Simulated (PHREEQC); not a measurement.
Part of a PHREEQC output (ion-association model, wateq4f.dat) (species under 1e-09 mol/kgw left out):

```
Initial solution 1.

-----------------------------Solution composition------------------------------

	Elements           Molality       Moles

	Fe(2)             2.500e-02   2.500e-02
	S(6)              2.950e-01   2.950e-01

----------------------------Description of solution----------------------------

                                       pH  =   0.672      Charge balance
                                       pe  =   4.000
                        Activity of water  =   0.990
                 Ionic strength (mol/kgw)  =   3.457e-01
                       Mass of water (kg)  =   1.000e+00
                 Total alkalinity (eq/kg)  =  -5.400e-01
                       Temperature (°C)  =  40.00
                  Electrical balance (eq)  =  -1.118e-13
 Percent error, 100*(Cat-|An|)/(Cat+|An|)  =  -0.00
                               Iterations  =   9
                                  Total H  = 1.115524e+02
                                  Total O  = 5.668622e+01

----------------------------Distribution of species----------------------------

                                               Log       Log       Log    mole V
   Species          Molality    Activity  Molality  Activity     Gamma  cm³/mol

   H+              2.751e-01   2.126e-01    -0.560    -0.672    -0.112      0.00
   H2O             5.551e+01   9.901e-01     1.744    -0.004     0.000     18.16
Fe(2)         2.500e-02
   Fe+2            1.174e-02   3.170e-03    -1.930    -2.499    -0.569     (0)
   FeHSO4+         9.207e-03   6.674e-03    -2.036    -2.176    -0.140     (0)
   FeSO4           4.052e-03   4.388e-03    -2.392    -2.358     0.035     (0)
S(6)          2.950e-01
   HSO4-           2.557e-01   1.751e-01    -0.592    -0.757    -0.164     (0)
   SO4-2           2.609e-02   5.995e-03    -1.584    -2.222    -0.639     (0)
   FeHSO4+         9.207e-03   6.674e-03    -2.036    -2.176    -0.140     (0)
   FeSO4           4.052e-03   4.388e-03    -2.392    -2.358     0.035     (0)

------------------------------Saturation indices-------------------------------

  Phase               SI** log IAP   log K(313 K,   1 atm)

  H2(g)            -9.34    -12.56   -3.21  H2
  H2O(g)           -1.14     -0.00    1.14  H2O
  Melanterite      -2.71     -4.75   -2.05  FeSO4:7H2O
  O2(g)           -59.68    -62.67   -2.98  O2

**For a gas, SI = log10(fugacity). Fugacity = pressure * phi / 1 atm.
  For ideal gases, phi = 1.
```

Task: What share of the S does its main species hold, and what mean charge does dissolved S carry?

Result: HSO4- holds 87 % of the S; over all its species the charge per S is -1.01.

No solid was allowed to form. Species that the database lacks are ignored. Constants without temperature data keep their 25 °C values here. Rows of some solids may be left out of the saturation table. The pe isn't typed and stays at its default of 4, so the indices of metals, sulfur and redox gases mean little. Solids whose constants lack an enthalpy keep their 25 °C log K in the table.
